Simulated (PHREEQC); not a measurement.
NaHS is added in steps, without added water, to 1 kg of water holding 6.7 mmol/kgw HF, 3.8 mmol/kgw NH4HF2 and 0.0017 mmol/kgw H4SiO4, at 85 °C. The system is closed to oxygen. CO2 from the air is kept out. Solids allowed: Chalcedony. Others were left out.

Base run: PHREEQC, ion-association model, phreeqc.dat. Each further column changes one thing. The table gives pH.

| NaHS added (mol) | base | NH4HF2 from 0.0038 to 0.00038 mol/kgw | temperature from 85 to 50 °C | H4SiO4 from 1.7e-06 to 3.4e-07 mol/kgw | no solid may form |
|---|---|---|---|---|---|
| 0 | 3.29 | [?] | [?] | 3.29 | 3.29 |
| 0.008063 | 4.34 | 5.66 | 4.05 | 4.34 | 4.34 |
| 0.01344 | 5.92 | [?] | 6.07 | 5.92 | 5.92 |
| 0.0215 | 6.46 | [?] | 6.63 | 6.46 | 6.46 |
| 0.02956 | 6.68 | 6.94 | [?] | 6.68 | 6.68 |
| 0.03494 | 6.78 | 7.03 | [?] | 6.78 | 6.78 |
| 0.043 | 6.90 | 7.13 | [?] | 6.90 | 6.90 |

Q: What belongs in the gaps?

A: 
- 0, NH4HF2 from 0.0038 to 0.00038 mol/kgw: 3.02
- 0, temperature from 85 to 50 °C: 3.04
- 0.01344, NH4HF2 from 0.0038 to 0.00038 mol/kgw: 6.42
- 0.0215, NH4HF2 from 0.0038 to 0.00038 mol/kgw: 6.76
- 0.02956, temperature from 85 to 50 °C: 6.86
- 0.03494, temperature from 85 to 50 °C: 6.96
- 0.043, temperature from 85 to 50 °C: 7.08

Away from 25 °C the constants follow the database's enthalpies or fits; those with neither stay at their 25 °C values. SiF6-2 is the database's only silicon fluoride.
